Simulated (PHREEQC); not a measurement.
PHREEQC input (ion-association model, wateq4f.dat):

```
SOLUTION_SPECIES
  CO3-2 + 10 H+ + 8 e- = CH4 + 3 H2O  # shut off: no methane
    -log_k -100
    -delta_h 0
    -analytic -100
  SO4-2 + 10H+ + 8e- = H2S + 4H2O  # shut off: sulfate is not reduced
    -log_k -100
    -delta_h 0
    -analytic -100
SOLUTION 1
  temp 25
  units mmol/kgw
  pH 7 charge
  K 38
  Si 0.97
  C(4) 0.7
  Na 1.4
SOLUTION 2
  temp 25
  units mmol/kgw
  pH 7 charge
  S(6) 17.19
  Mn(2) 3.4
  Mg 0.79
END
SELECTED_OUTPUT 1
  -reset false
  -pH true
  -pe true
  -ionic_strength true
  -water true
  -totals C K Mg Mn Na S Si C(-4) C(4) Mn(2)
    Mn(3) Mn(6) Mn(7) S(-2) S(6)
  -molalities H+ CO3-2 K+ Mg+2 Mn+2 Na+ SO4-2 H4SiO4 H3SiO4- H2SiO4-2
    MgOH+ CO2 HCO3- NaCO3- NaHCO3 NaSO4- KSO4- MgCO3 MgHCO3+ MgSO4
    HSO4- H2S HS- S-2 O2 OH- Mn+3 MnOH+ Mn(OH)3- MnSO4
    MnHCO3+ MnO4- MnO4-2 MnCO3
  -equilibrium_phases Brucite Rhodochrosite Pyrochroite Hydromagnesite SiO2(a) Mirabilite Epsomite Nahcolite Natron
PRINT
  -reset false
MIX 1
  1 1
  2 0
EQUILIBRIUM_PHASES 1
  Brucite 0 0
  Rhodochrosite 0 0
  Pyrochroite 0 0
  Hydromagnesite 0 0
  SiO2(a) 0 0
  Mirabilite 0 0
  Epsomite 0 0
  Nahcolite 0 0
  Natron 0 0
END
# ... the last block is repeated for the other 20 points of share of solution B
```

Selected output (columns that matter, 12 of 21 rows; share of solution B added in front):

```
share of solution B	pH	mu	C	K	Mg	Mn	Na	S	Si	m_H+	m_CO3-2	Brucite	Rhodochrosite	Pyrochroite
0	12.483	0.040327	0.0007	0.038	0	0	0.0014	0	0.00097	3.8167e-13	0.00068829	0	0	0
0.1	12.392	0.037608	0.00062997	0.034198	1.4723e-07	1.002e-07	0.0012599	0.0017189	0.00087296	4.6869e-13	0.00061947	7.8853e-05	0	0.0003399
0.2	12.276	0.034958	0.00055995	0.030397	2.0512e-07	9.2552e-08	0.0011199	0.0034377	0.00077593	6.102e-13	0.00055031	0.00015779	0	0.00067991
0.25	12.203	0.033662	0.00052494	0.028497	2.5465e-07	9.2027e-08	0.0010499	0.004297	0.00072742	7.2039e-13	0.00051553	0.00019725	0	0.00084991
0.35	12.004	0.031128	0.00045493	0.024696	4.7691e-07	1.1003e-07	0.00090985	0.0060155	0.0006304	1.1364e-12	0.0004451	0.00027602	0	0.0011899
0.45	11.617	0.028678	0.00038492	0.020896	1.8728e-06	2.9661e-07	0.00076984	0.0077339	0.00053339	2.7564e-12	0.00036986	0.00035363	0	0.0015297
0.55	9.5994	0.027183	1.1964e-06	0.017096	0.00043439	0.00027582	0.00062984	0.0094521	0.00043639	2.865e-10	1.3448e-07	0	0.0003138	0.0012803
0.65	2.7328	0.029864	0.00024494	0.013297	0.00051338	0.0022095	0.00048988	0.011171	0.00033942	0.002116	2.7955e-15	0	0	0
0.75	2.2365	0.031297	0.00017497	0.0094984	0.0005924	0.0025496	0.00034994	0.01289	0.00024246	0.0066487	2.055e-16	0	0	0
0.8	2.108	0.032077	0.00013998	0.007599	0.00063191	0.0027196	0.00027996	0.01375	0.00019397	0.0089486	9.1518e-17	0	0	0
0.9	1.9272	0.033734	6.9995e-05	0.0037997	0.00071095	0.0030598	0.00013999	0.01547	9.6993e-05	0.013599	2.0159e-17	0	0	0
1	1.7992	0.03549	0	0	0.00079	0.0034	0	0.01719	0	0.018301	0	0	0	0
```
